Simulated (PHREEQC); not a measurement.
PHREEQC input (ion-association model, wateq4f.dat):

```
SOLUTION 1
  temp 20
  units mol/kgw
  pH 7 charge
  Cl 0.0046
  N(-3) 0.0021
  F 0.00039
  Na 0.00289
  Br 0.00015
END
```

Output (species under 1e-12 mol/kgw left out):

```
Initial solution 1.

-----------------------------Solution composition------------------------------

	Elements           Molality       Moles

	Br                1.500e-04   1.500e-04
	Cl                4.600e-03   4.600e-03
	F                 3.900e-04   3.900e-04
	N(-3)             2.100e-03   2.100e-03
	Na                2.890e-03   2.890e-03

----------------------------Description of solution----------------------------

                                       pH  =   4.003      Charge balance
                                       pe  =   4.000
                        Activity of water  =   1.000
                 Ionic strength (mol/kgw)  =   5.096e-03
                       Mass of water (kg)  =   1.000e+00
                 Total alkalinity (eq/kg)  =  -1.500e-04
                       Temperature (°C)  =  20.00
                  Electrical balance (eq)  =   7.936e-13
 Percent error, 100*(Cat-|An|)/(Cat+|An|)  =   0.00
                               Iterations  =   8
                                  Total H  = 1.110210e+02
                                  Total O  = 5.550622e+01

----------------------------Distribution of species----------------------------

                                               Log       Log       Log    mole V
   Species          Molality    Activity  Molality  Activity     Gamma  cm³/mol

   H+              1.064e-04   9.930e-05    -3.973    -4.003    -0.030      0.00
   OH-             7.381e-11   6.836e-11   -10.132   -10.165    -0.033     (0)
   H2O             5.551e+01   9.998e-01     1.744    -0.000     0.000     18.05
Br            1.500e-04
   Br-             1.500e-04   1.390e-04    -3.824    -3.857    -0.033     (0)
Cl            4.600e-03
   Cl-             4.600e-03   4.261e-03    -2.337    -2.371    -0.033     (0)
F             3.900e-04
   F-              3.458e-04   3.202e-04    -3.461    -3.495    -0.033     (0)
   HF              4.358e-05   4.363e-05    -4.361    -4.360     0.001     (0)
   NaF             4.933e-07   4.939e-07    -6.307    -6.306     0.001     (0)
   HF2-            5.551e-08   5.141e-08    -7.256    -7.289    -0.033     (0)
   H2F2            5.920e-09   5.927e-09    -8.228    -8.227     0.001     (0)
N(-3)         2.100e-03
   NH4+            2.100e-03   1.947e-03    -2.678    -2.711    -0.033     (0)
   NH3             7.798e-09   7.798e-09    -8.108    -8.108     0.000     (0)
Na            2.890e-03
   Na+             2.890e-03   2.680e-03    -2.539    -2.572    -0.033     (0)
   NaF             4.933e-07   4.939e-07    -6.307    -6.306     0.001     (0)

------------------------------Saturation indices-------------------------------

  Phase               SI** log IAP   log K(293 K,   1 atm)

  H2(g)           -16.01    -19.13   -3.13  H2
  H2O(g)           -1.64     -0.00    1.64  H2O
  Halite           -6.51     -4.94    1.57  NaCl
  NH3(g)           -9.98     -8.11    1.87  NH3
  O2(g)           -52.90    -55.75   -2.85  O2

**For a gas, SI = log10(fugacity). Fugacity = pressure * phi / 1 atm.
  For ideal gases, phi = 1.
```

Precipitation was switched off in this run. Rows of some solids may be left out of the saturation table. The pe isn't typed and stays at its default of 4, so the indices of metals, sulfur and redox gases mean little.
